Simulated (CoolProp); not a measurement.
A single-stage vapour-compression cycle with the fluid: evaporating at 220.15 K (dew point), condensing at 290.15 K (bubble point), superheat 2 K, subcooling 8 K, compressor efficiency 0.65, no pressure losses. The same conditions are run with several fluids, on thermodynamics alone (safety and materials aside).

The numbers come from the reference Helmholtz-energy equation of state of each fluid (propylene: Lemmon 2013; isobutane: Bücker 2006; R507A: Lemmon 2003; CHF3 (R23): Penoncello 2003; dimethyl ether: Wu 2011) in CoolProp. Blends and air are pseudo-pure fits.

| fluid | cooling COP | pressure ratio | discharge temperature (K) | refrigerating effect (kJ/kg) | volumetric capacity (kJ/m³) |
|---|---|---|---|---|---|
| propylene | 1.59 | 11.9 | 357.8 | (withheld) | 561 |
| isobutane | 1.62 | 19.5 | (withheld) | 266 | (withheld) |
| R507A | 1.49 | 13.9 | 332.7 | 121 | 499 |
| CHF3 (R23) | 1.28 | (withheld) | 371.4 | 121 | 2160 |
| dimethyl ether | 1.65 | 18.9 | 377.6 | 359 | (withheld) |

Task: What belongs in the gaps?

Result: 
- propylene, refrigerating effect (kJ/kg): 303
- isobutane, discharge temperature (K): 331.5
- isobutane, volumetric capacity (kJ/m³): 120
- CHF3 (R23), pressure ratio: 9.14
- dimethyl ether, volumetric capacity (kJ/m³): 224
